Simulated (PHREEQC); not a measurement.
Part of a PHREEQC output (ion-association model, wateq4f.dat) (species under 1e-09 mol/kgw left out):

```
Initial solution 1.

-----------------------------Solution composition------------------------------

	Elements           Molality       Moles

	C(4)              1.352e-05   1.352e-05  Equilibrium with CO2(g)
	Cl                4.800e-03   4.800e-03
	S(6)              2.200e-03   2.200e-03

----------------------------Description of solution----------------------------

                                       pH  =   2.114      Charge balance
                                       pe  =   4.000
                        Activity of water  =   1.000
                 Ionic strength (mol/kgw)  =   9.831e-03
                       Mass of water (kg)  =   1.000e+00
                 Total alkalinity (eq/kg)  =  -9.200e-03
                       Total CO2 (mol/kg)  =   1.352e-05
                       Temperature (°C)  =  25.00
                  Electrical balance (eq)  =   1.233e-15
 Percent error, 100*(Cat-|An|)/(Cat+|An|)  =   0.00
                               Iterations  =  19
                                  Total H  = 1.110216e+02
                                  Total O  = 5.551504e+01

----------------------------Distribution of species----------------------------

                                               Log       Log       Log    mole V
   Species          Molality    Activity  Molality  Activity     Gamma  cm³/mol

   H+              8.416e-03   7.691e-03    -2.075    -2.114    -0.039      0.00
   H2O             5.551e+01   9.997e-01     1.744    -0.000     0.000     18.07
C(4)          1.352e-05
   CO2             1.352e-05   1.355e-05    -4.869    -4.868     0.001     (0)
Cl            4.800e-03
   Cl-             4.800e-03   4.325e-03    -2.319    -2.364    -0.045     (0)
S(6)          2.200e-03
   SO4-2           1.416e-03   9.476e-04    -2.849    -3.023    -0.174     (0)
   HSO4-           7.843e-04   7.086e-04    -3.106    -3.150    -0.044     (0)

------------------------------Saturation indices-------------------------------

  Phase               SI** log IAP   log K(298 K,   1 atm)

  CO2(g)           -3.40     -4.87   -1.47  CO2
  H2(g)           -12.23    -15.38   -3.15  H2
  H2O(g)           -1.51     -0.00    1.51  H2O
  O2(g)           -58.73    -61.62   -2.89  O2

**For a gas, SI = log10(fugacity). Fugacity = pressure * phi / 1 atm.
  For ideal gases, phi = 1.
```

Task: What share of the S does its main species hold, and what mean charge does dissolved S carry?

Result: SO4-2 holds 64 % of the S; over all its species the charge per S is -1.64.

Precipitation was switched off in this run. Rows of some solids may be left out of the saturation table. The pe isn't typed and stays at its default of 4, so the indices of metals, sulfur and redox gases mean little.
